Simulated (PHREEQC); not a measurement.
PHREEQC input (ion-association model, phreeqc.dat):

```
SOLUTION 1
  temp 20
  units mol/kgw
  pH 7 charge
  F 0.05
  N(-3) 0.018
  Si 3.7e-07
  P 4.2e-05
END
```

Output (species under 1e-12 mol/kgw left out):

```
Initial solution 1.

-----------------------------Solution composition------------------------------

	Elements           Molality       Moles

	F                 5.000e-02   5.000e-02
	N(-3)             1.800e-02   1.800e-02
	P                 4.200e-05   4.200e-05
	Si                3.700e-07   3.700e-07

----------------------------Description of solution----------------------------

                                       pH  =   2.864      Charge balance
                                       pe  =   4.000
    Specific Conductance (µS/cm,  20°C)  = 2300
                        Density (g/cm³)  =   0.99882
                               Volume (L)  =   1.00249
                        Activity of water  =   0.999
                 Ionic strength (mol/kgw)  =   1.954e-02
                       Mass of water (kg)  =   1.000e+00
                 Total alkalinity (eq/kg)  =  -3.204e-02
                       Temperature (°C)  =  20.00
                  Electrical balance (eq)  =  -3.468e-18
 Percent error, 100*(Cat-|An|)/(Cat+|An|)  =  -0.00
                               Iterations  =  12
                                  Total H  = 1.111166e+02
                                  Total O  = 5.550638e+01

----------------------------Distribution of species----------------------------

                                               Log       Log       Log    mole V
   Species          Molality    Activity  Molality  Activity     Gamma  cm³/mol

   H+              1.535e-03   1.368e-03    -2.814    -2.864    -0.050      0.00
   OH-             5.752e-12   4.999e-12   -11.240   -11.301    -0.061     -4.21
   H2O             5.551e+01   9.988e-01     1.744    -0.001     0.000     18.05
F             5.000e-02
   HF              2.864e-02   2.877e-02    -1.543    -1.541     0.002     12.26
   F-              1.764e-02   1.533e-02    -1.754    -1.814    -0.061     -1.29
   HF2-            1.859e-03   1.623e-03    -2.731    -2.790    -0.059     21.91
   SiF6-2          3.700e-07   2.178e-07    -6.432    -6.662    -0.230     42.62
N(-3)         1.800e-02
   NH4+            1.800e-02   1.555e-02    -1.745    -1.808    -0.063     17.88
   NH3             4.503e-09   4.524e-09    -8.346    -8.345     0.002     24.19
P             4.200e-05
   H2PO4-          3.603e-05   3.162e-05    -4.443    -4.500    -0.057     33.44
   H3PO4           5.967e-06   5.994e-06    -5.224    -5.222     0.002     47.12
   HPO4-2          2.369e-09   1.395e-09    -8.625    -8.855    -0.230      7.24
Si            3.700e-07
   SiF6-2          3.700e-07   2.178e-07    -6.432    -6.662    -0.230     42.62

------------------------------Saturation indices-------------------------------

  Phase               SI** log IAP   log K(293 K,   1 atm)

  Chalcedony      -11.09    -14.70   -3.61  SiO2
  H2(g)           -13.77    -16.86   -3.09  H2
  H2O(g)           -1.63     -0.00    1.63  H2O
  NH3(g)          -10.25     -8.34    1.90  NH3
  O2(g)           -57.46    -60.31   -2.85  O2
  Quartz          -10.65    -14.70   -4.06  SiO2
  SiO2(a)         -11.95    -14.70   -2.75  SiO2

**For a gas, SI = log10(fugacity). Fugacity = pressure * phi / 1 atm.
  For ideal gases, phi = 1.
```

This is a speciation only: nothing precipitates in the calculation. SiF6-2 is the database's only silicon fluoride. Rows of some solids may be left out of the saturation table. The pe isn't typed and stays at its default of 4, so the indices of metals, sulfur and redox gases mean little. The printed conductance leaves out ions that have no diffusion coefficient in the database.
